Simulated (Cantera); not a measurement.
Source: NASA polynomial tables (part measured, part estimated), evaluated in Cantera. Values are per mole of reaction as written; species without (g) are pure solids or liquids, kept so even where they would boil at 1 bar.

Task: Between 423 and 948 K, where is each reaction favourable under standard conditions?
- 2 NH3(g) + 7 HgO ⇌ 3 H2O(g) + 7 Hg(g) + 2 NO2(g)

Result: 
- 2 NH3(g) + 7 HgO ⇌ 3 H2O(g) + 7 Hg(g) + 2 NO2(g): ΔG° is -88 kJ at 423 K and -778 kJ at 948 K; it stays negative (K > 1). ΔH° is 423 kJ and ΔS° 1267 J/K at 948 K.
